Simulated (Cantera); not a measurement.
Input: 1 mol SiF4, 0.0076 mol C2H2, 76 mol H2.

Equilibrium computed with Cantera from the NASA thermochemical tables; the gas is ideal and each condensed phase is pure. Candidate condensed phases: C, C6H6, C7H8, C8H18, Si, SiC; 113 gas species. The tables' values for SiF2, SiF3 are old estimates. Kinetics and transport are ignored.

Q: What condenses at these points (T in K, P in Pa): (1248, 3200); (1248, 32000); (2148, 320); (1698, 100000); (1848, 32000)?

A: 
```tsv
T (K)	P in Pa	condensed phases	Si condensed (%)
1248	3200	SiC	0.7
1248	32000	gas only	0.0
2148	320	gas only	0.0
1698	100000	gas only	0.0
1848	32000	SiC	1.0
```
